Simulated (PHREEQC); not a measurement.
Part of a PHREEQC output (ion-association model, phreeqc.dat) (species under 1e-09 mol/kgw left out):

```
Initial solution 1.

-----------------------------Solution composition------------------------------

	Elements           Molality       Moles

	C(4)              1.400e-01   1.400e-01
	K                 2.810e-01   2.810e-01
	P                 9.600e-04   9.600e-04
	Si                5.500e-04   5.500e-04

----------------------------Description of solution----------------------------

                                       pH  =  10.902      Charge balance
                                       pe  =   4.000
    Specific Conductance (µS/cm,  49°C)  = 41453
                        Density (g/cm³)  =   1.00521
                               Volume (L)  =   1.01437
                        Activity of water  =   0.993
                 Ionic strength (mol/kgw)  =   4.142e-01
                       Mass of water (kg)  =   1.000e+00
                 Total alkalinity (eq/kg)  =   2.800e-01
                       Total CO2 (mol/kg)  =   1.400e-01
                       Temperature (°C)  =  49.00
                  Electrical balance (eq)  =  -8.483e-16
 Percent error, 100*(Cat-|An|)/(Cat+|An|)  =  -0.00
                               Iterations  =  10
                                  Total H  = 1.110294e+02
                                  Total O  = 5.593868e+01

----------------------------Distribution of species----------------------------

                                               Log       Log       Log    mole V
   Species          Molality    Activity  Molality  Activity     Gamma  cm³/mol

   OH-             6.424e-03   4.088e-03    -2.192    -2.388    -0.196     -2.61
   H2O             5.551e+01   9.927e-01     1.744    -0.003     0.000     18.23
C(4)          1.400e-01
   CO3-2           1.317e-01   3.038e-02    -0.880    -1.517    -0.637     -2.64
   HCO3-           8.275e-03   5.734e-03    -2.082    -2.242    -0.159     27.17
   CO2             1.271e-07   1.398e-07    -6.896    -6.855     0.041     35.61
K             2.810e-01
   K+              2.809e-01   1.813e-01    -0.551    -0.742    -0.190     10.09
   KHPO4-          6.350e-05   4.400e-05    -4.197    -4.357    -0.159     38.06
P             9.600e-04
   HPO4-2          5.735e-04   1.245e-04    -3.241    -3.905    -0.663      8.40
   PO4-3           3.230e-04   6.986e-06    -3.491    -5.156    -1.665    -19.93
   KHPO4-          6.350e-05   4.400e-05    -4.197    -4.357    -0.159     38.06
   H2PO4-          3.198e-08   2.216e-08    -7.495    -7.654    -0.159     33.91
Si            5.500e-04
   H3SiO4-         5.072e-04   3.313e-04    -3.295    -3.480    -0.185     28.83
   H2SiO4-2        3.029e-05   6.985e-06    -4.519    -5.156    -0.637     (0)
   H4SiO4          1.246e-05   1.371e-05    -4.904    -4.863     0.041     50.55

------------------------------Saturation indices-------------------------------

  Phase               SI** log IAP   log K(322 K,   1 atm)

  Chalcedony       -1.56     -4.86   -3.29  SiO2
  CO2(g)           -5.15     -6.85   -1.70  CO2
  H2(g)           -29.92    -33.05   -3.14  H2
  H2O(g)           -0.94     -0.00    0.94  H2O
  O2(g)           -16.09    -19.12   -3.03  O2
  Quartz           -1.20     -4.86   -3.65  SiO2
  SiO2(a)          -2.33     -4.86   -2.53  SiO2

**For a gas, SI = log10(fugacity). Fugacity = pressure * phi / 1 atm.
  For ideal gases, phi = 1.
```

What share of the P does its main species hold, and what mean charge does dissolved P carry?

HPO4-2 holds 60 % of the P; over all its species the charge per P is -2.27.

No solid was allowed to form. Constants without temperature data keep their 25 °C values here. Rows of some solids may be left out of the saturation table. The pe isn't typed and stays at its default of 4, so the indices of metals, sulfur and redox gases mean little. Solids whose constants lack an enthalpy keep their 25 °C log K in the table.
